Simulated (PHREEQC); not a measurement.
# Brine

Consider water at 25 °C with 4.4 mol KCl, 0.09 mol H3BO3 and 0.052 mol KBr per kg of water. Closed to the air; pH follows from the charge balance.

Model: Pitzer model, pitzer.dat, run in PHREEQC.

Each row changes one thing in this solution. This is a speciation only: nothing precipitates in the calculation.

```
case                                pH  B(OH)4- (mol/kgw)  B3O3(OH)4- (mol/kgw)  SI of Boric_acid,s (B(OH)3)  SI of KB5O8:4H2O (KB5O8:4H2O)
--------------------------------  ----  -----------------  --------------------  ---------------------------  -----------------------------
as made                           4.82            6.83e-6               1.88e-6                        -1.21                          -5.43
diluted 10-fold with water        5.60            3.27e-6               1.36e-8                        -2.04                          -9.91
diluted 100-fold with water       6.13            8.62e-7              3.60e-11                        -3.02                         -15.21
KCl left out                      5.05            7.26e-6               3.16e-6                        -1.02                          -6.25
H3BO3 from 0.09 to 0.018 mol/kgw  5.22            3.43e-6               3.67e-8                        -1.91                          -8.52
0.84 mol/kgw NaCl added           4.70            6.50e-6               1.91e-6                        -1.21                          -5.50
```

Complexes and solids missing from the database can't appear. In brines, pH and single-ion activities rest on the MacInnes convention.
